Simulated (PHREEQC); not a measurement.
PHREEQC input (ion-association model, wateq4f.dat):

```
SOLUTION 1
  temp 25
  units mmol/kgw
  pH 7 charge
  F 27.4
  N(-3) 4.2
END
```

Output (species under 1e-10 mol/kgw left out):

```
Initial solution 1.

-----------------------------Solution composition------------------------------

	Elements           Molality       Moles

	F                 2.740e-02   2.740e-02
	N(-3)             4.200e-03   4.200e-03

----------------------------Description of solution----------------------------

                                       pH  =   2.657      Charge balance
                                       pe  =   4.000
                        Activity of water  =   0.999
                 Ionic strength (mol/kgw)  =   6.580e-03
                       Mass of water (kg)  =   1.000e+00
                 Total alkalinity (eq/kg)  =  -2.320e-02
                       Temperature (°C)  =  25.00
                  Electrical balance (eq)  =  -1.898e-18
 Percent error, 100*(Cat-|An|)/(Cat+|An|)  =  -0.00
                               Iterations  =   8
                                  Total H  = 1.110524e+02
                                  Total O  = 5.550622e+01

----------------------------Distribution of species----------------------------

                                               Log       Log       Log    mole V
   Species          Molality    Activity  Molality  Activity     Gamma  cm³/mol

   H+              2.380e-03   2.204e-03    -2.623    -2.657    -0.033      0.00
   H2O             5.551e+01   9.994e-01     1.744    -0.000     0.000     18.07
F             2.740e-02
   HF              1.858e-02   1.861e-02    -1.731    -1.730     0.001     (0)
   F-              6.142e-03   5.629e-03    -2.212    -2.250    -0.038     (0)
   H2F2            9.009e-04   9.023e-04    -3.045    -3.045     0.001     (0)
   HF2-            4.385e-04   4.019e-04    -3.358    -3.396    -0.038     (0)
N(-3)         4.200e-03
   NH4+            4.200e-03   3.855e-03    -2.377    -2.414    -0.037     (0)
   NH3             9.966e-10   9.966e-10    -9.001    -9.001     0.000     (0)

------------------------------Saturation indices-------------------------------

  Phase               SI** log IAP   log K(298 K,   1 atm)

  H2(g)           -13.31    -16.46   -3.15  H2
  H2O(g)           -1.51     -0.00    1.51  H2O
  NH3(g)          -10.77     -9.00    1.77  NH3
  O2(g)           -56.56    -59.45   -2.89  O2

**For a gas, SI = log10(fugacity). Fugacity = pressure * phi / 1 atm.
  For ideal gases, phi = 1.
```

No solid was allowed to form. Species that the database lacks are ignored. wateq4f.dat counts part of the HF as a dimer, H2F2, which phreeqc.dat doesn't know; its constant is uncertain. Rows of some solids may be left out of the saturation table. The pe isn't typed and stays at its default of 4, so the indices of metals, sulfur and redox gases mean little.
